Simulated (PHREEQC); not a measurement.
PHREEQC input (ion-association model, phreeqc.dat):

```
SOLUTION 1
  temp 20
  units mol/kgw
  pH 7 charge
  F 0.016393
  N(-3) 7.3e-05
  Si 0.0027
END
```

Output (species under 1e-08 mol/kgw left out):

```
Initial solution 1.

-----------------------------Solution composition------------------------------

	Elements           Molality       Moles

	F                 1.639e-02   1.639e-02
	N(-3)             7.300e-05   7.300e-05
	Si                2.700e-03   2.700e-03

----------------------------Description of solution----------------------------

                                       pH  =   2.347      Charge balance
                                       pe  =   4.000
    Specific Conductance (µS/cm,  20°C)  = 1448
                        Density (g/cm³)  =   0.99848
                               Volume (L)  =   1.00195
                        Activity of water  =   1.000
                 Ionic strength (mol/kgw)  =   7.203e-03
                       Mass of water (kg)  =   1.000e+00
                 Total alkalinity (eq/kg)  =  -1.632e-02
                       Temperature (°C)  =  20.00
                  Electrical balance (eq)  =  -4.391e-15
 Percent error, 100*(Cat-|An|)/(Cat+|An|)  =  -0.00
                               Iterations  =   9
                                  Total H  = 1.110218e+02
                                  Total O  = 5.550799e+01

----------------------------Distribution of species----------------------------

                                               Log       Log       Log    mole V
   Species          Molality    Activity  Molality  Activity     Gamma  cm³/mol

   H+              4.873e-03   4.503e-03    -2.312    -2.347    -0.034      0.00
   H2O             5.551e+01   9.998e-01     1.744    -0.000     0.000     18.05
F             1.639e-02
   HF              2.416e-03   2.420e-03    -2.617    -2.616     0.001     12.26
   SiF6-2          2.257e-03   1.595e-03    -2.647    -2.797    -0.151     42.42
   F-              4.287e-04   3.917e-04    -3.368    -3.407    -0.039     -1.34
   HF2-            3.811e-06   3.488e-06    -5.419    -5.457    -0.038     21.86
N(-3)         7.300e-05
   NH4+            7.300e-05   6.656e-05    -4.137    -4.177    -0.040     17.84
Si            2.700e-03
   SiF6-2          2.257e-03   1.595e-03    -2.647    -2.797    -0.151     42.42
   H4SiO4          4.432e-04   4.439e-04    -3.353    -3.353     0.001     52.53

------------------------------Saturation indices-------------------------------

  Phase               SI** log IAP   log K(293 K,   1 atm)

  Chalcedony        0.26     -3.35   -3.61  SiO2
  H2(g)           -12.73    -15.82   -3.09  H2
  H2O(g)           -1.63     -0.00    1.63  H2O
  NH3(g)          -13.13    -11.23    1.90  NH3
  O2(g)           -59.52    -62.38   -2.85  O2
  Quartz            0.70     -3.35   -4.06  SiO2
  SiO2(a)          -0.60     -3.35   -2.75  SiO2

**For a gas, SI = log10(fugacity). Fugacity = pressure * phi / 1 atm.
  For ideal gases, phi = 1.
```

Precipitation was switched off in this run. Saturation is exceeded, for instance for Quartz (slow to form), Chalcedony (slow to form); the values hold only as long as no solid forms. SiF6-2 is the database's only silicon fluoride. Rows of some solids may be left out of the saturation table. The pe isn't typed and stays at its default of 4, so the indices of metals, sulfur and redox gases mean little. The printed conductance leaves out ions that have no diffusion coefficient in the database.
